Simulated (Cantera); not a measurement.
A perfectly stirred reactor is fed with CH4 : CO2 = 1 : 2.1 (molar parts), at 1.00 atm; it is held at 1450 K, and followed from long to short residence time.

Cantera simulation using GRI-Mech 3.0 (53 species, 325 reactions); the numbers are that mechanism's predictions, not measurements.

One state of this run: x CH4 = 0.317; x CO2 = 0.676; x H2O2 = <1e-12; x O2 = <1e-12; x C2H2 = 0.000497; x CH2CO = 8.14e-9; x CH2O = 2.96e-6. x: mole fraction; the columns are a selection and need not sum to one.

**Question.** Which value of τ (s) does it belong to?
(A) 1.0
(B) 0.025
(C) 0.00059
(D) 0.0015

**Answer.** B, 0.025
